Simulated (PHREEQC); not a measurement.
Part of a PHREEQC output (ion-association model, phreeqc.dat) (species under 1e-09 mol/kgw left out):

```
Initial solution 1.

-----------------------------Solution composition------------------------------

	Elements           Molality       Moles

	Cl                2.400e-02   2.400e-02
	Na                5.000e-03   5.000e-03
	S(6)              2.500e-03   2.500e-03
	Sr                1.200e-02   1.200e-02

----------------------------Description of solution----------------------------

                                       pH  =   6.999      Charge balance
                                       pe  =   4.000
    Specific Conductance (µS/cm,  25°C)  = 3063
                        Density (g/cm³)  =   0.99901
                               Volume (L)  =   1.00325
                        Activity of water  =   0.999
                 Ionic strength (mol/kgw)  =   4.002e-02
                       Mass of water (kg)  =   1.000e+00
                 Total alkalinity (eq/kg)  =   7.080e-19
                       Temperature (°C)  =  25.00
                  Electrical balance (eq)  =  -1.030e-14
 Percent error, 100*(Cat-|An|)/(Cat+|An|)  =  -0.00
                               Iterations  =   4
                                  Total H  = 1.110124e+02
                                  Total O  = 5.551622e+01

----------------------------Distribution of species----------------------------

                                               Log       Log       Log    mole V
   Species          Molality    Activity  Molality  Activity     Gamma  cm³/mol

   OH-             1.221e-07   1.009e-07    -6.913    -6.996    -0.083     -3.91
   H+              1.162e-07   1.003e-07    -6.935    -6.999    -0.064      0.00
   H2O             5.551e+01   9.993e-01     1.744    -0.000     0.000     18.07
Cl            2.400e-02
   Cl-             2.400e-02   1.988e-02    -1.620    -1.701    -0.082     18.23
Na            5.000e-03
   Na+             4.980e-03   4.169e-03    -2.303    -2.380    -0.077     -1.24
   NaSO4-          1.977e-05   1.662e-05    -4.704    -4.779    -0.075     15.23
S(6)          2.500e-03
   SO4-2           1.619e-03   7.953e-04    -2.791    -3.099    -0.309     15.15
   SrSO4           8.609e-04   8.689e-04    -3.065    -3.061     0.004     24.24
   NaSO4-          1.977e-05   1.662e-05    -4.704    -4.779    -0.075     15.23
   HSO4-           9.298e-09   7.753e-09    -8.032    -8.111    -0.079     40.43
Sr            1.200e-02
   Sr+2            1.114e-02   5.603e-03    -1.953    -2.252    -0.298    -17.34
   SrSO4           8.609e-04   8.689e-04    -3.065    -3.061     0.004     24.24
   SrOH+           3.418e-09   2.864e-09    -8.466    -8.543    -0.077     (0)

------------------------------Saturation indices-------------------------------

  Phase               SI** log IAP   log K(298 K,   1 atm)

  Celestite         1.31     -5.35   -6.66  SrSO4
  H2(g)           -22.05    -25.15   -3.10  H2
  H2O(g)           -1.50     -0.00    1.50  H2O
  Halite           -5.65     -4.08    1.57  NaCl
  O2(g)           -39.19    -42.09   -2.89  O2

**For a gas, SI = log10(fugacity). Fugacity = pressure * phi / 1 atm.
  For ideal gases, phi = 1.
```

### Question
What share of the Sr does its main species hold, and what mean charge does dissolved Sr carry?

### Answer
Sr+2 holds 93 % of the Sr; over all its species the charge per Sr is 1.86.

Precipitation was switched off in this run. The solution is supersaturated, for example in Celestite, so a real one may precipitate; this is no full list. Rows of some solids may be left out of the saturation table. The pe isn't typed and stays at its default of 4, so the indices of metals, sulfur and redox gases mean little.
